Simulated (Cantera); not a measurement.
Input (Python, Cantera):

```python
import numpy as np
import cantera as ct

gas = ct.Solution("gri30.yaml")
gas.TPX = 1300, 59000, {'C2H4': 0.019, 'O2': 0.0031, 'N2': 1}
inlet = ct.Reservoir(gas, clone=True)

reactor = ct.IdealGasConstPressureReactor(gas, energy="off", clone=False)
exhaust = ct.Reservoir(gas, clone=True)
tau = [12, 3.8, 1.2, 0.37, 0.12, 0.036, 0.011, 0.0036, 0.0011][0]
for a, b in ((inlet, reactor), (reactor, exhaust)):
    ct.MassFlowController(a, b, mdot=lambda t: reactor.mass / tau)
net = ct.ReactorNet([reactor])
show = ['C2H4', 'O2', 'C2H2', 'NO', 'H2O', 'H', 'H2O2']

rows = []
print(f"{'tau/s':>10s}{'T/K':>9s}" + "".join(f"{s:>11s}" for s in show))
for tau in [12, 3.8, 1.2, 0.37, 0.12, 0.036, 0.011, 0.0036, 0.0011]:
    net.initial_time = 0.0
    net.advance(30 * tau)
    before = gas.X
    net.advance(40 * tau)
    drift = np.max(np.abs(gas.X - before) / (gas.X + 1e-9))
    rows.append([gas.T, *gas[show].X, drift])
    print(f"{tau:10.3e}{gas.T:9.1f}" + "".join(f"{x:11.3e}" for x in gas[show].X))
```

It prints:

```
     tau/s      T/K       C2H4         O2       C2H2         NO        H2O          H       H2O2
 1.200e+01   1300.0  6.729e-04  4.855e-05  1.471e-02  3.213e-10  1.424e-03  1.311e-06  8.480e-11
 3.800e+00   1300.0  9.042e-04  8.575e-05  1.452e-02  6.670e-10  1.428e-03  2.180e-06  1.861e-10
 1.200e+00   1300.0  1.334e-03  1.467e-04  1.413e-02  1.314e-09  1.384e-03  3.577e-06  3.861e-10
 3.700e-01   1300.0  2.159e-03  2.437e-04  1.336e-02  2.459e-09  1.284e-03  5.736e-06  7.825e-10
 1.200e-01   1300.0  3.597e-03  3.780e-04  1.201e-02  4.200e-09  1.143e-03  8.603e-06  1.510e-09
 3.600e-02   1300.0  6.135e-03  5.779e-04  9.661e-03  7.124e-09  9.747e-04  1.259e-05  3.023e-09
 1.100e-02   1300.0  9.447e-03  8.654e-04  6.682e-03  1.166e-08  8.103e-04  1.771e-05  6.177e-09
 3.600e-03   1300.0  1.252e-02  1.272e-03  4.052e-03  1.620e-08  6.335e-04  2.422e-05  1.341e-08
 1.100e-03   1300.0  1.510e-02  1.854e-03  2.056e-03  1.537e-08  4.053e-04  3.330e-05  3.128e-08
```

Computed with Cantera and GRI-Mech 3.0 (53 species, 325 reactions). GRI-Mech 3.0 was tuned for natural gas; its chemistry of ethylene as a main component is partial and can be far from experiment. GRI-Mech 3.0 stops at C3 and has no aromatics, soot or wall deposition, so with more carbon than oxygen in the feed, carbon stays in small species such as C2H2 where larger ones or solid carbon would form.
